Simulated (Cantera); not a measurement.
A Cantera script and what it prints.

```python
import numpy as np
import cantera as ct

gas_names = """

""".split()
cond_names = """
    Ni3S2(I) Ni3S2(II) Ni3S2(L) Ni(cr) Ni(L) S(cr1) S(cr2) S(L)
""".split()


# ... load() reads the species with a 1 bar reference pressure and builds the phases ...
species = {s.name: s for s in load("nasa_gas.yaml", gas_names) + load("nasa_condensed.yaml", cond_names)}
# Each term lists the table entries of one substance; the one whose range holds T is used.
reactions = {
    'Ni3S2 = 3 Ni + 2 S':
        [(-1, ['Ni3S2(I)', 'Ni3S2(II)', 'Ni3S2(L)']), (3, ['Ni(cr)', 'Ni(L)']), (2, ['S(cr1)', 'S(cr2)', 'S(L)'])],
}


def pick(names, T):
    return next(species[n] for n in names if species[n].thermo.min_temp <= T <= species[n].thermo.max_temp)


results = []
for label, terms in reactions.items():
    print(label)
    print("     T/K   dH/kJ  dS/(J/K)   dG/kJ   log10 K")
    for T in [598, 673, 748, 823, 898, 973, 1048]:
        used = [(nu, pick(names, T)) for nu, names in terms]
        dH = sum(nu * s.thermo.h(T) for nu, s in used) / 1e6
        dS = sum(nu * s.thermo.s(T) for nu, s in used) / 1e3
        dG = dH - T * dS / 1e3
        logK = -dG * 1e6 / (ct.gas_constant * T * np.log(10))
        results.append((label, T, dH, dS, dG, logK, [s.name for _, s in used]))
        print(f"{T:8g} {dH:8.1f} {dS:8.1f} {dG:8.1f} {logK:8.2f}")
```

Result:

```
Ni3S2 = 3 Ni + 2 S
     T/K   dH/kJ  dS/(J/K)   dG/kJ   log10 K
     598    228.9     48.5    199.9   -17.46
     673    231.5     52.6    196.1   -15.22
     748    232.0     53.4    192.1   -13.41
     823    232.3     53.7    188.1   -11.94
     898    174.2    -16.3    188.8   -10.98
     973    172.2    -18.4    190.1   -10.21
    1048    170.1    -20.5    191.6    -9.55
```

Standard-state values (1 bar) from the NASA 1993 polynomials, evaluated with Cantera. Condensed species are held in their standard states even where they would react or evaporate.
